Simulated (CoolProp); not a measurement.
The fluid at 285.41 K and 0.0363 MPa is compressed adiabatically to 0.171 MPa with isentropic efficiency 0.9. The same conditions are run with several fluids, on thermodynamics alone (safety and materials aside).

Model: reference Helmholtz-energy equation of state of each fluid (R236EA: Rui 2013; R1123: Akasaka 2020; sulfur dioxide: Gao 2016; R507A: Lemmon 2003; neopentane: Lemmon 2006), in CoolProp. Blends and air are pseudo-pure fits.

```json
[
 {"fluid": "R236EA", "work (kJ/kg)": "27.6", "final temperature (K)": "320.1", "final density (kg/m³)": "10.2"},
 {"fluid": "R1123", "work (kJ/kg)": "54.3", "final temperature (K)": "348.6", "final density (kg/m³)": "4.89"},
 {"fluid": "sulfur dioxide", "work (kJ/kg)": "74.5", "final temperature (K)": "401.5", "final density (kg/m³)": "3.31"},
 {"fluid": "R507A", "work (kJ/kg)": "44.1", "final temperature (K)": "336.9", "final density (kg/m³)": "6.15"},
 {"fluid": "neopentane", "work (kJ/kg)": "58.2", "final temperature (K)": "322.0", "final density (kg/m³)": "4.84"}
]
```
